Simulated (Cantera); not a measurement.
A closed system holds: 1 mol Si(CH3)4, 0.075 mol C2H4, 370 mol H2.

These are equilibrium values from Cantera (NASA tables, ideal gas, pure condensed phases), not measurements of a reactor. Candidate condensed phases: C, C6H6, C7H8, C8H18, Si, SiC; 87 gas species. The numbers say what is thermodynamically allowed, not how fast it happens.

Stable condensed phases, one row left out:

```
T in K \ P in Pa
            100    320   1000   3200  10000  32000 100000
   2223       A      A      A      B      B      B      B
   2123       A      A      B      B      B      B      B
   2023       A      B      B      B      B      B      B
   1923       B      B      B      B      B      B      B
   1823       B      B      B      B      B      B      B
   1723       B      B      B      B      B      B      B
   1623       B      B      B      B      B      B      B
   1523       B      B      B      B      B      B      B
   1423       B      B      B      B      B      B      B
   1223       B      B      B      B      B      B      C
   1123       B      B      B      B      B      C      C
   1023       B      B      B      B      B      C      C
```

A: C; B: C + SiC; C: SiC.

### Question
Give the row for 1323 K.

### Answer
100: C + SiC; 320: C + SiC; 1000: C + SiC; 3200: C + SiC; 10000: C + SiC; 32000: C + SiC; 100000: C + SiC.
